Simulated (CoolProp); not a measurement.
The fluid at 466.34 K and 0.172 MPa expands adiabatically to 0.0214 MPa with isentropic efficiency 0.7. The same conditions are run with several fluids, on thermodynamics alone (safety and materials aside).

Computed with CoolProp (reference Helmholtz-energy equation of state of each fluid (m-xylene: Zhou 2012; CHF3 (R23): Penoncello 2003; R507A: Lemmon 2003; R404A: Lemmon 2003; isopentane: Lemmon 2006)). Blends and air are pseudo-pure fits.

| fluid | work (kJ/kg) | final temperature (K) | final density (kg/m³) |
|---|---|---|---|
| m-xylene | 49.6 | 435.1 | 0.633 |
| CHF3 (R23) | 70.5 | 387.8 | 0.465 |
| R507A | 52.7 | 417.3 | 0.610 |
| R404A | 53.3 | 417.0 | 0.603 |
| isopentane | 73.8 | 433.6 | 0.429 |
